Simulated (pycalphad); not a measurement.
CALPHAD calculation (pycalphad, COST 507 light-alloy database (1999)), 1 atm. The data set is of 1999 and partly superseded. Amounts are mole fractions of atoms.

Give the equilibrium state of Ti-7.52Si (at.%) at 1240 K.

BCC_A2, fraction 0.754, with 1.8 Si at.%; SITI3, fraction 0.246, with 25.0 Si at.%.

Give the equilibrium state of Ti-7.52Si (at.%) at 1520 K.


```
T = 1520.00 K, P = 101325 Pa, N = 1 mol of atoms
G = -96723 J/mol, H = 26576 J/mol, S = 81.12 J/(mol K)  (SER reference)
chemical potentials (J/mol): Ti -84310, Si -249381
phase             fraction      x(Ti)      x(Si)
BCC_A2              0.8960     0.9576     0.0424
SI3TI5              0.1040     0.6423     0.3577
```

Database names, with the compositions (at.%) that they take in these runs: SI3TI5: Ti 64 Si 36; SITI3: Ti 75 Si 25. BCC_A2 is bcc.
